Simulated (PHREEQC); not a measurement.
Part of a PHREEQC output (ion-association model, phreeqc.dat) (species under 1e-09 mol/kgw left out):

```
Initial solution 1.

-----------------------------Solution composition------------------------------

	Elements           Molality       Moles

	C(4)              1.400e-03   1.400e-03
	K                 2.800e-03   2.800e-03
	N(-3)             1.700e-02   1.700e-02
	Si                4.300e-04   4.300e-04

----------------------------Description of solution----------------------------

                                       pH  =  10.714      Charge balance
                                       pe  =   4.000
    Specific Conductance (µS/cm,  25°C)  = 496
                        Density (g/cm³)  =   0.99713
                               Volume (L)  =   1.00342
                        Activity of water  =   1.000
                 Ionic strength (mol/kgw)  =   4.450e-03
                       Mass of water (kg)  =   1.000e+00
                 Total alkalinity (eq/kg)  =   1.980e-02
                       Total CO2 (mol/kg)  =   1.400e-03
                       Temperature (°C)  =  25.00
                  Electrical balance (eq)  =   5.540e-16
 Percent error, 100*(Cat-|An|)/(Cat+|An|)  =   0.00
                               Iterations  =   8
                                  Total H  = 1.110663e+02
                                  Total O  = 5.551270e+01

----------------------------Distribution of species----------------------------

                                               Log       Log       Log    mole V
   Species          Molality    Activity  Molality  Activity     Gamma  cm³/mol

   OH-             5.638e-04   5.243e-04    -3.249    -3.280    -0.032     -4.07
   H2O             5.551e+01   9.996e-01     1.744    -0.000     0.000     18.07
C(4)          1.400e-03
   CO3-2           1.050e-03   7.933e-04    -2.979    -3.101    -0.122     -5.14
   HCO3-           3.501e-04   3.265e-04    -3.456    -3.486    -0.030     24.72
   CO2             1.416e-08   1.417e-08    -7.849    -7.849     0.000     34.43
K             2.800e-03
   K+              2.800e-03   2.604e-03    -2.553    -2.584    -0.032      9.04
N(-3)         1.700e-02
   NH3             1.640e-02   1.642e-02    -1.785    -1.785     0.000     24.42
   NH4+            5.989e-04   5.560e-04    -3.223    -3.255    -0.032     17.99
Si            4.300e-04
   H3SiO4-         3.819e-04   3.553e-04    -3.418    -3.449    -0.031     28.01
   H4SiO4          4.646e-05   4.651e-05    -4.333    -4.332     0.000     52.08
   H2SiO4-2        1.658e-06   1.252e-06    -5.781    -5.902    -0.122     (0)

------------------------------Saturation indices-------------------------------

  Phase               SI** log IAP   log K(298 K,   1 atm)

  Chalcedony       -0.78     -4.33   -3.55  SiO2
  CO2(g)           -6.38     -7.85   -1.47  CO2
  H2(g)           -29.48    -32.58   -3.10  H2
  H2O(g)           -1.50     -0.00    1.50  H2O
  NH3(g)           -3.58     -1.78    1.80  NH3
  O2(g)           -24.33    -27.22   -2.89  O2
  Quartz           -0.35     -4.33   -3.98  SiO2
  SiO2(a)          -1.62     -4.33   -2.71  SiO2

**For a gas, SI = log10(fugacity). Fugacity = pressure * phi / 1 atm.
  For ideal gases, phi = 1.
```

### Question
What share of the N does its main species hold, and what mean charge does dissolved N carry?

### Answer
NH3 holds 96 % of the N; over all its species the charge per N is 0.04.

Precipitation was switched off in this run. Rows of some solids may be left out of the saturation table. The pe isn't typed and stays at its default of 4, so the indices of metals, sulfur and redox gases mean little. The printed conductance leaves out ions that have no diffusion coefficient in the database.
